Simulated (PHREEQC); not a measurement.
Part of a PHREEQC output (ion-association model, phreeqc.dat) (species under 1e-09 mol/kgw left out):

```
Initial solution 1.

-----------------------------Solution composition------------------------------

	Elements           Molality       Moles

	C(4)              3.909e-04   3.909e-04  Equilibrium with CO2(g)
	Cu(2)             7.500e-03   7.500e-03
	N(5)              1.500e-02   1.500e-02
	Na                4.600e-04   4.600e-04
	S(6)              4.800e-04   4.800e-04

----------------------------Description of solution----------------------------

                                       pH  =   3.360      Charge balance
                                       pe  =   4.000
    Specific Conductance (µS/cm,  20°C)  = 1642
                        Density (g/cm³)  =   0.99942
                               Volume (L)  =   1.00206
                        Activity of water  =   1.000
                 Ionic strength (mol/kgw)  =   2.332e-02
                       Mass of water (kg)  =   1.000e+00
                 Total alkalinity (eq/kg)  =  -5.000e-04
                       Total CO2 (mol/kg)  =   3.909e-04
                       Temperature (°C)  =  20.00
                  Electrical balance (eq)  =   8.557e-12
 Percent error, 100*(Cat-|An|)/(Cat+|An|)  =   0.00
                               Iterations  =   9
                                  Total H  = 1.110129e+02
                                  Total O  = 5.555392e+01

----------------------------Distribution of species----------------------------

                                               Log       Log       Log    mole V
   Species          Molality    Activity  Molality  Activity     Gamma  cm³/mol

   H+              4.935e-04   4.365e-04    -3.307    -3.360    -0.053      0.00
   H2O             5.551e+01   9.996e-01     1.744    -0.000     0.000     18.05
C(4)          3.909e-04
   CO2             3.895e-04   3.916e-04    -3.409    -3.407     0.002     34.19
   CuHCO3+         9.180e-07   7.932e-07    -6.037    -6.101    -0.063     (0)
   HCO3-           4.282e-07   3.722e-07    -6.368    -6.429    -0.061     24.44
   (CO2)2          2.363e-09   2.375e-09    -8.627    -8.624     0.002     68.37
Cu(2)         7.500e-03
   Cu+2            7.348e-03   4.252e-03    -2.134    -2.371    -0.238    -26.24
   CuSO4           1.510e-04   1.518e-04    -3.821    -3.819     0.002     12.42
   CuHCO3+         9.180e-07   7.932e-07    -6.037    -6.101    -0.063     (0)
   CuOH+           1.129e-07   9.736e-08    -6.947    -7.012    -0.064     (0)
   Cu2(OH)2+2      4.492e-09   2.504e-09    -8.348    -8.601    -0.254     (0)
N(5)          1.500e-02
   NO3-            1.500e-02   1.285e-02    -1.824    -1.891    -0.067     29.09
Na            4.600e-04
   Na+             4.596e-04   3.982e-04    -3.338    -3.400    -0.062     -1.59
   NaSO4-          4.026e-07   3.500e-07    -6.395    -6.456    -0.061     14.91
S(6)          4.800e-04
   SO4-2           3.206e-04   1.811e-04    -3.494    -3.742    -0.248     14.23
   CuSO4           1.510e-04   1.518e-04    -3.821    -3.819     0.002     12.42
   HSO4-           7.995e-06   6.908e-06    -5.097    -5.161    -0.063     40.02
   NaSO4-          4.026e-07   3.500e-07    -6.395    -6.456    -0.061     14.91

------------------------------Saturation indices-------------------------------

  Phase               SI** log IAP   log K(293 K,   1 atm)

  CO2(g)           -2.00     -3.41   -1.41  CO2	 Pressure   0.0 atm, phi 1.000
  H2(g)           -14.76    -17.85   -3.09  H2
  H2O(g)           -1.63     -0.00    1.63  H2O
  O2(g)           -55.47    -58.33   -2.85  O2

**For a gas, SI = log10(fugacity). Fugacity = pressure * phi / 1 atm.
  For ideal gases, phi = 1.
```

Q: What share of the S does its main species hold, and what mean charge does dissolved S carry?

A: SO4-2 holds 67 % of the S; over all its species the charge per S is -1.35.

No solid was allowed to form. Rows of some solids may be left out of the saturation table. The pe isn't typed and stays at its default of 4, so the indices of metals, sulfur and redox gases mean little.
